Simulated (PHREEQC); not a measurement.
Consider water at 20 °C with 8.9 mmol/kgw NaAsO2 and 39 mmol/kgw NH3. Closed to the air; pH follows from the charge balance.

Computed with PHREEQC (ion-association model, wateq4f.dat).

```tsv
quantity	before	after
pH	11.10	10.62
ionic strength (mol/kgw)	0.00975	0.00890
H3AsO3 (mol/kgw)	0.000107	0.000316
HAsO3-2 (mol/kgw)	2.40e-6	7.74e-7
SI of Arsenolite (As2O3)	-6.46	-5.53
```

**Question.** Name the change that produced these shifts.
(A) diluted 5-fold with water
(B) diluted 100-fold with water
(C) temperature from 20 to 35 °C
(D) NH3 left out

**Answer.** D, NH3 left out

This is a speciation only: nothing precipitates in the calculation.
